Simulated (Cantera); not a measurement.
Cantera with NASA thermochemical tables; ideal gases at 1 bar, condensed phases pure. Values are per mole of reaction as written; species without (g) are pure solids or liquids, kept so even where they would boil at 1 bar. TiO: taken at fixed stoichiometry.

7 TiO(g) + 6 Cl2(g) = Ti4O7 + 3 TiCl4

```tsv
T (K)	ΔH° (kJ)	ΔS° (J/K)	ΔG° (kJ)	log10 K
300	(withheld)	(withheld)	(withheld)	(withheld)
423	(withheld)	(withheld)	(withheld)	(withheld)
473	(withheld)	(withheld)	(withheld)	(withheld)
523	-6146.6	-1889.3	-5158.5	515.20
```

Task: What belongs in the gaps?

Result: 
- 300, ΔH° (kJ): -6197.5
- 300, ΔS° (J/K): -2015.5
- 300, ΔG° (kJ): -5592.8
- 300, log10 K: 973.78
- 423, ΔH° (kJ): -6170.1
- 423, ΔS° (J/K): -1939.0
- 423, ΔG° (kJ): -5349.9
- 423, log10 K: 660.62
- 473, ΔH° (kJ): -6158.4
- 473, ΔS° (J/K): -1913.0
- 473, ΔG° (kJ): -5253.6
- 473, log10 K: 580.15
